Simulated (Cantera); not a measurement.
Predominance diagram of Fe at 1525 K against the partial pressures of O2 and SO2 (log10, bar). Cantera with NASA thermochemical tables; ideal gases at 1 bar, condensed phases pure. Candidates: Fe(γ), FeO(s), FeS(l), Fe2O3(s), Fe3O4(s). Only these pure phases compete in this equilibrium. FeO, FeS: taken at fixed stoichiometry.

Which phase is stable at these pairs, and which metal-bearing vapour leads over it? (-5.5, -8.7); (-5.5, -10.9); (-1.9, -3.3); (-2.7, -9.8); (-5.1, -6.5); (-2.3, -9.8); (0.2, -5.5)


| log p(O2) | log p(SO2) | phase | chief vapour | log p (bar) |
|---|---|---|---|---|
| -5.5 | -8.7 | Fe3O4(s) | FeO | -9.7 |
| -5.5 | -10.9 | Fe3O4(s) | FeO | -9.7 |
| -1.9 | -3.3 | Fe2O3(s) | FeO | -10.3 |
| -2.7 | -9.8 | Fe3O4(s) | FeO | -10.2 |
| -5.1 | -6.5 | Fe3O4(s) | FeO | -9.8 |
| -2.3 | -9.8 | Fe3O4(s) | FeO | -10.2 |
| 0.2 | -5.5 | Fe2O3(s) | FeO | -10.8 |
